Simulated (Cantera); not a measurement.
Standard-state values (1 bar) from the NASA 1993 polynomials, evaluated with Cantera. Values are per mole of reaction as written; species without (g) are pure solids or liquids, kept so even where they would boil at 1 bar.

3 TiCl3(g) + NH3(g) ⇌ 3 HCl(g) + N(g) + 3 TiCl2, with ΔH° = 313.3 kJ and ΔS° = -167.0 J/K at 300 K.

### Question
How far is the shortcut ΔG° ≈ ΔH°(300 K) − T·ΔS°(300 K) from the full temperature-dependent value at 400, 500, 600, 700, 800, 900, 1000, 1100, 1200, 1300 K?

### Answer
```
T (K)  shortcut (kJ)  full (kJ)  difference (kJ)  difference in log10 K
-----  -------------  ---------  ---------------  ---------------------
400            380.1      379.2              0.9                  -0.12
500            396.8      393.6              3.2                  -0.34
600            413.5      407.0              6.5                  -0.57
700            430.2      419.5             10.7                  -0.80
800            446.9      431.4             15.6                  -1.02
900            463.6      442.5             21.1                  -1.23
1000           480.3      453.0             27.3                  -1.43
1100           497.0      462.9             34.1                  -1.62
1200           513.7      472.2             41.5                  -1.81
1300           530.4      480.9             49.5                  -1.99
```
The shortcut ignores the heat-capacity change of the reaction.
